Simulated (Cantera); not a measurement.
Predominance diagram of Al at 1300 K against the partial pressures of O2 and N2 (log10, bar). Standard-state values (1 bar) from the NASA 1993 polynomials, evaluated with Cantera. Candidates: Al(l), AlN(s), Al2O3(s). Only these pure phases compete in this equilibrium. 

Question: Which phase is stable at these pairs, and which metal-bearing vapour leads over it? (-7.2, -17); (-21.5, -7.8); (-18.7, -5.2); (-7.2, -11.8); (-21.5, -9.2); (-12.9, -6.5); (-1.4, -15.7)

Answer: 
```tsv
log p(O2)	log p(N2)	phase	chief vapour	log p (bar)
-7.2	-17	Al2O3(s)	AlO	-22.2
-21.5	-7.8	Al2O3(s)	Al	-15.8
-18.7	-5.2	Al2O3(s)	Al	-17.9
-7.2	-11.8	Al2O3(s)	AlO	-22.2
-21.5	-9.2	Al2O3(s)	Al	-15.8
-12.9	-6.5	Al2O3(s)	AlO	-20.8
-1.4	-15.7	Al2O3(s)	AlO2	-21.6
```
